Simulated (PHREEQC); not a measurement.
PHREEQC input (ion-association model, phreeqc.dat):

```
SOLUTION_MASTER_SPECIES
  Tma  Tma+  0  Tma  74.145  # tetramethylammonium, taken as a free cation
SOLUTION_SPECIES
  Tma+ = Tma+
    -log_k 0
    -gamma 4.0 0
SOLUTION 1
  temp 25
  units mmol/kgw
  pH 7 charge
  K 1.1
  Cl 0.17
  Tma 0.17
  C(4) 1 CO2(g) -2
END
```

Output (species under 1e-12 mol/kgw left out):

```
Initial solution 1.

-----------------------------Solution composition------------------------------

	Elements           Molality       Moles

	C(4)              1.440e-03   1.440e-03  Equilibrium with CO2(g)
	Cl                1.700e-04   1.700e-04
	K                 1.100e-03   1.100e-03
	Tma               1.700e-04   1.700e-04

----------------------------Description of solution----------------------------

                                       pH  =   6.844      Charge balance
                                       pe  =   4.000
    Specific Conductance (µS/cm,  25°C)  = 138
                        Density (g/cm³)  =   0.99713
                               Volume (L)  =   1.00302
                        Activity of water  =   1.000
                 Ionic strength (mol/kgw)  =   1.271e-03
                       Mass of water (kg)  =   1.000e+00
                 Total alkalinity (eq/kg)  =   1.100e-03
                       Total CO2 (mol/kg)  =   1.440e-03
                       Temperature (°C)  =  25.00
                  Electrical balance (eq)  =  -6.118e-16
 Percent error, 100*(Cat-|An|)/(Cat+|An|)  =  -0.00
                               Iterations  =   4
                                  Total H  = 1.110135e+02
                                  Total O  = 5.551020e+01

----------------------------Distribution of species----------------------------

                                               Log       Log       Log    mole V
   Species          Molality    Activity  Molality  Activity     Gamma  cm³/mol

   H+              1.487e-07   1.432e-07    -6.828    -6.844    -0.016      0.00
   OH-             7.358e-08   7.068e-08    -7.133    -7.151    -0.017     -4.10
   H2O             5.551e+01   1.000e+00     1.744    -0.000     0.000     18.07
C(4)          1.440e-03
   HCO3-           1.099e-03   1.057e-03    -2.959    -2.976    -0.017     24.69
   CO2             3.402e-04   3.403e-04    -3.468    -3.468     0.000     34.43
   CO3-2           4.052e-07   3.461e-07    -6.392    -6.461    -0.068     -5.26
   (CO2)2          2.124e-09   2.125e-09    -8.673    -8.673     0.000     68.87
Cl            1.700e-04
   Cl-             1.700e-04   1.633e-04    -3.770    -3.787    -0.017     18.08
K             1.100e-03
   K+              1.100e-03   1.057e-03    -2.959    -2.976    -0.017      9.01
Tma           1.700e-04
   Tma+            1.700e-04   1.633e-04    -3.770    -3.787    -0.017     (0)

------------------------------Saturation indices-------------------------------

  Phase               SI** log IAP   log K(298 K,   1 atm)

  CO2(g)           -2.00     -3.47   -1.47  CO2	 Pressure   0.0 atm, phi 1.000
  H2(g)           -21.74    -24.84   -3.10  H2
  H2O(g)           -1.50     -0.00    1.50  H2O
  O2(g)           -39.81    -42.70   -2.89  O2
  Sylvite          -7.66     -6.76    0.90  KCl

**For a gas, SI = log10(fugacity). Fugacity = pressure * phi / 1 atm.
  For ideal gases, phi = 1.
```

No solid was allowed to form. (CH3)4N+ isn't in the database: it is added as a free cation with an ion size of 4 Å. Rows of some solids may be left out of the saturation table. The pe isn't typed and stays at its default of 4, so the indices of metals, sulfur and redox gases mean little. The printed conductance leaves out ions that have no diffusion coefficient in the database.
